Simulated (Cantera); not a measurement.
Source: NASA polynomial tables (part measured, part estimated), evaluated in Cantera. Values are per mole of reaction as written; species without (g) are pure solids or liquids, kept so even where they would boil at 1 bar.

Q: Between 300 and 1300 K, where is each reaction favourable under standard conditions?
- 2 CsOH + H2(g) → 2 H2O(g) + 2 Cs

A: 
- 2 CsOH + H2(g) → 2 H2O(g) + 2 Cs: ΔG° is 284 kJ at 300 K and 133 kJ at 1300 K; it stays positive (K < 1). ΔH° is 279 kJ and ΔS° 112 J/K at 1300 K.
